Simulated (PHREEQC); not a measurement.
PHREEQC input (ion-association model, phreeqc.dat):

```
SOLUTION 1
  temp 25
  units mol/kgw
  pH 7 charge
  Cl 0.0126
  Cu(2) 0.0063
  B 0.0833
  F 0.0092
END
```

Output (species under 1e-10 mol/kgw left out):

```
Initial solution 1.

-----------------------------Solution composition------------------------------

	Elements           Molality       Moles

	B                 8.330e-02   8.330e-02
	Cl                1.260e-02   1.260e-02
	Cu(2)             6.300e-03   6.300e-03
	F                 9.200e-03   9.200e-03

----------------------------Description of solution----------------------------

                                       pH  =   2.609      Charge balance
                                       pe  =   4.000
    Specific Conductance (µS/cm,  25°C)  = 2313
                        Density (g/cm³)  =   0.99987
                               Volume (L)  =   1.00621
                        Activity of water  =   0.998
                 Ionic strength (mol/kgw)  =   2.139e-02
                       Mass of water (kg)  =   1.000e+00
                 Total alkalinity (eq/kg)  =  -9.200e-03
                       Temperature (°C)  =  25.00
                  Electrical balance (eq)  =   2.738e-14
 Percent error, 100*(Cat-|An|)/(Cat+|An|)  =   0.00
                               Iterations  =  12
                                  Total H  = 1.112606e+02
                                  Total O  = 5.575065e+01

----------------------------Distribution of species----------------------------

                                               Log       Log       Log    mole V
   Species          Molality    Activity  Molality  Activity     Gamma  cm³/mol

   H+              2.771e-03   2.458e-03    -2.557    -2.609    -0.052      0.00
   H2O             5.551e+01   9.982e-01     1.744    -0.001     0.000     18.07
B             8.330e-02
   H3BO3           8.085e-02   8.125e-02    -1.092    -1.090     0.002     39.23
   BF4-            1.273e-03   1.104e-03    -2.895    -2.957    -0.062     (0)
   BF2(OH)2-       6.800e-04   5.898e-04    -3.167    -3.229    -0.062     (0)
   BF3OH-          4.827e-04   4.186e-04    -3.316    -3.378    -0.062     (0)
   BF(OH)3-        9.804e-06   8.504e-06    -5.009    -5.070    -0.062     (0)
   H2BO3-          2.193e-08   1.902e-08    -7.659    -7.721    -0.062     (0)
Cl            1.260e-02
   Cl-             1.248e-02   1.079e-02    -1.904    -1.967    -0.063     18.18
   CuCl+           1.212e-04   1.049e-04    -3.917    -3.979    -0.063      0.75
   CuCl2           6.049e-07   6.079e-07    -6.218    -6.216     0.002     31.02
Cu(2)         6.300e-03
   Cu+2            6.158e-03   3.613e-03    -2.211    -2.442    -0.232    -26.29
   CuCl+           1.212e-04   1.049e-04    -3.917    -3.979    -0.063      0.75
   CuF+            1.993e-05   1.728e-05    -4.701    -4.762    -0.062     (0)
   CuCl2           6.049e-07   6.079e-07    -6.218    -6.216     0.002     31.02
   CuOH+           1.695e-08   1.467e-08    -7.771    -7.833    -0.063     (0)
   Cu2(OH)2+2      1.665e-10   9.421e-11    -9.779   -10.026    -0.247     (0)
F             9.200e-03
   BF4-            1.273e-03   1.104e-03    -2.895    -2.957    -0.062     (0)
   HF              9.643e-04   9.690e-04    -3.016    -3.014     0.002     12.50
   BF2(OH)2-       6.800e-04   5.898e-04    -3.167    -3.229    -0.062     (0)
   BF3OH-          4.827e-04   4.186e-04    -3.316    -3.378    -0.062     (0)
   F-              3.045e-04   2.629e-04    -3.516    -3.580    -0.064     -1.21
   CuF+            1.993e-05   1.728e-05    -4.701    -4.762    -0.062     (0)
   BF(OH)3-        9.804e-06   8.504e-06    -5.009    -5.070    -0.062     (0)
   HF2-            1.127e-06   9.775e-07    -5.948    -6.010    -0.062     22.17

------------------------------Saturation indices-------------------------------

  Phase               SI** log IAP   log K(298 K,   1 atm)

  H2(g)           -13.27    -16.37   -3.10  H2
  H2O(g)           -1.50     -0.00    1.50  H2O
  O2(g)           -56.75    -59.64   -2.89  O2

**For a gas, SI = log10(fugacity). Fugacity = pressure * phi / 1 atm.
  For ideal gases, phi = 1.
```

Precipitation was switched off in this run. Complexes and solids missing from the database can't appear. Real BF4- forms and hydrolyses slowly; the run takes it at equilibrium. Rows of some solids may be left out of the saturation table. The pe isn't typed and stays at its default of 4, so the indices of metals, sulfur and redox gases mean little. The printed conductance leaves out ions that have no diffusion coefficient in the database.
